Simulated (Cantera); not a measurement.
Predominance diagram of Fe at 652 °C against the partial pressures of O₂ and S₂ (log10, bar). Cantera with NASA thermochemical tables; ideal gases at 1 bar, condensed phases pure. Candidates: Fe(α), FeO(s), FeS(s), FeSO₄(s), FeS₂(s), Fe₂O₃(s), Fe₂(SO₄)₃(s), Fe₃O₄(s). Only these pure phases compete in this equilibrium. FeO, FeS: taken at fixed stoichiometry.

```
log p(S₂) \ log p(O₂)
        columns: -31, -28.5, -26.1, -23.6, -21.2, -18.7, -16.2, -13.8, -11.3, -8.8, -6.4, -3.9, -1.5, 1
      0  A A A A A A A B B B B B B B
   -1.2  A A A A A A A B B B B B B B
   -2.3  C C C C C C C B B B B B B B
   -3.5  C C C C C C D B B B B B B B
   -4.7  C C C C C C D D B B B B B B
   -5.8  C C C C C D D D B B B B B B
     -7  C C C C C D D D B B B B B B
   -8.2  C C C C C D D D B B B B B B
   -9.3  C C C C E D D D F B B B B B
  -10.5  C C C C E D D D F B B B B B
  -11.7  G G G E E D D D F B B B B B
  -12.8  G G G E E D D D F B B B B B
    -14  G G G E E D D D F F B B B B
```

A: FeS₂(s); B: out of reach (another gas would pass 10 bar, or a non-metal would condense); C: FeS(s); D: Fe₃O₄(s); E: FeO(s); F: Fe₂O₃(s); G: Fe(α).
